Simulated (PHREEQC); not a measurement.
0.015 mol of Pyrite (FeS2) reacts with 1 kg of water at 25 °C by the database's rate law, with log area 0.4 (m² per mol), exponents 0.67, 0.5 (O2) and -0.11 (H+). O2 is buffered at 0.21 atm. The system is closed to CO2. Precipitation was switched off in this run.

Base run: PHREEQC, ion-association model, phreeqc.dat. Each further column changes one thing. The table gives pH.

```json
[
 {"time (s)": "900", "base": "6.85", "surface area ten times larger": "6.22"},
 {"time (s)": "2260", "base": "6.67", "surface area ten times larger": "5.87"},
 {"time (s)": "5680", "base": "6.39", "surface area ten times larger": "5.52"},
 {"time (s)": "14300", "base": "6.05", "surface area ten times larger": "5.16"},
 {"time (s)": "56800", "base": "5.52", "surface area ten times larger": "4.63"},
 {"time (s)": "143000", "base": "5.16", "surface area ten times larger": "4.28"},
 {"time (s)": "358000", "base": "4.81", "surface area ten times larger": "3.95"},
 {"time (s)": "900000", "base": "4.46", "surface area ten times larger": "3.63"}
]
```

In at least one series the solution becomes supersaturated in solids that the run did not let form, among them Hematite.
